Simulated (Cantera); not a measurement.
A perfectly stirred reactor is fed with C₂H₆ : O₂ : N₂ = 0.012 : 0.0042 : 1 (molar parts), equivalence ratio 10, at 1.00 atm; it is held at 1000 K, and followed from long to short residence time.

Model: GRI-Mech 3.0 (53 species, 325 reactions), integrated in Cantera. GRI-Mech 3.0 stops at C3 and has no aromatics, soot or wall deposition, so with more carbon than oxygen in the feed, carbon stays in small species such as C2H2 where larger ones or solid carbon would form.

x: mole fraction; the columns are a selection and need not sum to one.

```tsv
τ (s)	x C₂H₆	x O₂	x HCN	x CH₂CO	x CO₂	x O	x CO
0.82	0.00311	0.000619	1.12e-11	0.000151	0.000160	1.77e-9	0.00356
0.51	[?]	[?]	8.20e-12	0.000154	[?]	[?]	[?]
0.32	0.00466	0.00116	5.22e-12	0.000148	0.000103	2.80e-9	0.00240
0.20	0.00581	0.00169	2.12e-12	0.000131	6.54e-5	3.10e-9	0.00159
0.13	0.0118	0.00412	<1e-12	1.87e-8	5.20e-10	7.90e-12	1.25e-7
0.080	0.0118	0.00413	<1e-12	[?]	5.07e-11	3.99e-12	[?]
0.050	0.0118	0.00413	<1e-12	2.74e-10	8.76e-12	2.41e-12	4.60e-9
0.031	0.0118	0.00413	<1e-12	5.29e-11	2.35e-12	1.64e-12	8.98e-10
0.020	0.0118	0.00413	<1e-12	1.47e-11	<1e-12	1.26e-12	1.98e-10
0.012	0.0118	0.00413	<1e-12	3.87e-12	<1e-12	1.01e-12	3.38e-11
0.0077	0.0118	0.00413	<1e-12	1.29e-12	<1e-12	<1e-12	7.33e-12
```

Q: Some entries are withheld; supply them.

A: 
- 0.51, x C₂H₆: 0.00382
- 0.51, x O₂: 0.000847
- 0.51, x CO₂: 0.000133
- 0.51, x O: 2.28e-9
- 0.51, x CO: 0.00302
- 0.080, x CH₂CO: 1.87e-9
- 0.080, x CO: 2.28e-8
